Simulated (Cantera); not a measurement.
Source: NASA polynomial tables (part measured, part estimated), evaluated in Cantera. Values are per mole of reaction as written; species without (g) are pure solids or liquids, kept so even where they would boil at 1 bar. FeS: taken at fixed stoichiometry.

S + FeS → FeS2

```tsv
T (K)	ΔH° (kJ)	ΔS° (J/K)	ΔG° (kJ)	log10 K
400	-74.4	-51.7	-53.7	7.02
475	-79.4	-63.3	-49.3	5.42
550	…	…	…	…
625	…	…	…	…
700	-86.4	-75.8	-33.3	2.49
775	-87.3	-77.1	-27.6	1.86
850	…	…	…	…
925	-89.1	-79.1	-15.9	0.90
```

### Question
What belongs in the gaps?

### Answer

- 550, ΔH° (kJ): -82.4
- 550, ΔS° (J/K): -69.2
- 550, ΔG° (kJ): -44.3
- 550, log10 K: 4.21
- 625, ΔH° (kJ): -85.1
- 625, ΔS° (J/K): -73.8
- 625, ΔG° (kJ): -39.0
- 625, log10 K: 3.26
- 850, ΔH° (kJ): -88.2
- 850, ΔS° (J/K): -78.1
- 850, ΔG° (kJ): -21.8
- 850, log10 K: 1.34
